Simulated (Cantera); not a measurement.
An adiabatic, constant-pressure homogeneous reactor starts with C2H4 : O2 : N2 = 1 : 4 : 15 (molar parts), at 1800 K and 750 Torr.

Model: GRI-Mech 3.0 (53 species, 325 reactions), integrated in Cantera. GRI-Mech 3.0 was tuned for natural gas; its chemistry of ethylene as a main component is partial and can be far from experiment.

One state of this run: T (K) = 2818; x C2H4 = <1e-12; x O2 = 0.0530; x CH2O = 1.21e-10; x N2O = 9.41e-7; x NO2 = 5.67e-6. x: mole fraction; the columns are a selection and need not sum to one.

Task: Which value of t (s) does it belong to?
(A) 1.23e-5
(B) 0.00273
(C) 0.000183
(D) 7.45e-5

Result: B, 0.00273
